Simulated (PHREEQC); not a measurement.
Part of a PHREEQC output (ion-association model, phreeqc.dat) (species under 1e-09 mol/kgw left out):

```
Initial solution 1.

-----------------------------Solution composition------------------------------

	Elements           Molality       Moles

	F                 6.600e-03   6.600e-03
	Na                1.300e-02   1.300e-02
	P                 1.300e-02   1.300e-02

----------------------------Description of solution----------------------------

                                       pH  =   3.296      Charge balance
                                       pe  =   4.000
    Specific Conductance (µS/cm,  89°C)  = 3375
                        Density (g/cm³)  =   0.96715
                               Volume (L)  =   1.03572
                        Activity of water  =   0.999
                 Ionic strength (mol/kgw)  =   1.356e-02
                       Mass of water (kg)  =   1.000e+00
                 Total alkalinity (eq/kg)  =  -6.600e-03
                       Temperature (°C)  =  89.00
                  Electrical balance (eq)  =   1.360e-16
 Percent error, 100*(Cat-|An|)/(Cat+|An|)  =   0.00
                               Iterations  =   9
                                  Total H  = 1.110450e+02
                                  Total O  = 5.555822e+01

----------------------------Distribution of species----------------------------

                                               Log       Log       Log    mole V
   Species          Molality    Activity  Molality  Activity     Gamma  cm³/mol

   H+              5.681e-04   5.062e-04    -3.246    -3.296    -0.050      0.00
   H2O             5.551e+01   9.994e-01     1.744    -0.000     0.000     18.65
F             6.600e-03
   HF              4.581e-03   4.595e-03    -2.339    -2.338     0.001     14.02
   F-              1.935e-03   1.686e-03    -2.713    -2.773    -0.060     -3.08
   HF2-            3.682e-05   3.218e-05    -4.434    -4.492    -0.059     22.13
   NaF             1.101e-05   1.104e-05    -4.958    -4.957     0.001      8.55
Na            1.300e-02
   Na+             1.299e-02   1.138e-02    -1.886    -1.944    -0.057      0.33
   NaF             1.101e-05   1.104e-05    -4.958    -4.957     0.001      8.55
   NaHPO4-         4.234e-08   3.722e-08    -7.373    -7.429    -0.056     33.40
P             1.300e-02
   H2PO4-          1.158e-02   1.018e-02    -1.936    -1.992    -0.056     31.04
   H3PO4           1.417e-03   1.422e-03    -2.849    -2.847     0.001     49.22
   HPO4-2          2.829e-06   1.677e-06    -5.548    -5.775    -0.227      2.19
   NaHPO4-         4.234e-08   3.722e-08    -7.373    -7.429    -0.056     33.40

------------------------------Saturation indices-------------------------------

  Phase               SI** log IAP   log K(362 K,   1 atm)

  H2(g)           -14.85    -17.97   -3.12  H2
  H2O(g)           -0.18     -0.00    0.18  H2O
  O2(g)           -36.33    -39.44   -3.11  O2

**For a gas, SI = log10(fugacity). Fugacity = pressure * phi / 1 atm.
  For ideal gases, phi = 1.
```

**Question.** What share of the F does its main species hold, and what mean charge does dissolved F carry?

**Answer.** HF holds 69 % of the F; over all its species the charge per F is -0.30.

Precipitation was switched off in this run. Away from 25 °C the constants follow the database's enthalpies or fits; those with neither stay at their 25 °C values. Rows of some solids may be left out of the saturation table. The pe isn't typed and stays at its default of 4, so the indices of metals, sulfur and redox gases mean little. Solids whose constants lack an enthalpy keep their 25 °C log K in the table.
